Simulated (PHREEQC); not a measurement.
Synthetic water in mg/kgw, 55 °C, pH 2: Na 1910; K 49; Ca 59.1; Mg 37.7; Cl 1270; S(6) as SO4 3750; Mn(2) 61.7; Sr 7.26.

Valence states are taken as typed.

The numbers come from PHREEQC with the Pitzer model, pitzer.dat.

Q: Give the saturation index SI = log(IAP/K) of Celestite (SrSO4), Halite (NaCl), Thenardite (Na2SO4), Hexahydrite (MgSO4:6H2O), before anything precipitates. Which could form?

A: Celestite -0.15; Halite -4.40; Thenardite -4.20; Hexahydrite -4.00. All of them are undersaturated. (pH 2.00.)

Away from 25 °C the constants follow the database's enthalpies or fits; those with neither stay at their 25 °C values.
